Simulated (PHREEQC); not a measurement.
KOH is added in steps, without added water, to 1 kg of water holding 1.6 mmol/kgw HCl, 0.045 mmol/kgw AlCl3 and 21 mmol/kgw CuCl2, at 25 °C. Oxygen is held at 0.21 atm. The system is closed to CO2. Solids allowed: Al(OH)3(a), Tenorite, Atacamite. Others were left out.

Base run: PHREEQC, ion-association model, wateq4f.dat. Each further column changes one thing. The table gives pH.

```csv
KOH added (mol),base,diluted 100-fold with water,CuCl2 replaced by NiCl2 at the same molality,HCl from 0.0016 to 0.0024 mol/kgw,no solid may form
0,2.87,4.80,2.87,2.69,2.87
0.00625,4.34,11.73,6.46,4.33,5.81
0.01042,4.39,11.95,6.48,4.38,6.07
0.01667,4.48,12.15,6.52,4.47,6.46
0.02292,4.62,12.29,6.58,4.59,7.03
0.02708,4.76,12.36,6.62,4.73,7.44
0.03333,6.35,12.44,6.72,5.42,7.86
0.03958,6.42,12.51,6.92,6.42,8.25
0.04375,7.02,12.55,7.98,6.46,9.29
0.05,11.70,12.60,11.70,11.64,11.64
```

The database's constant for dissolved Cu(OH)2 is higher than later reviews accept. The database's Ni(OH)2 is the aged solid; a fresh precipitate is more soluble. In at least one series the solution becomes supersaturated in solids that the run did not let form, among them Al(OH)3(a), Tenorite, Atacamite. Solids allowed in the column 'CuCl2 replaced by NiCl2 at the same molality': Al(OH)3(a), Ni(OH)2.
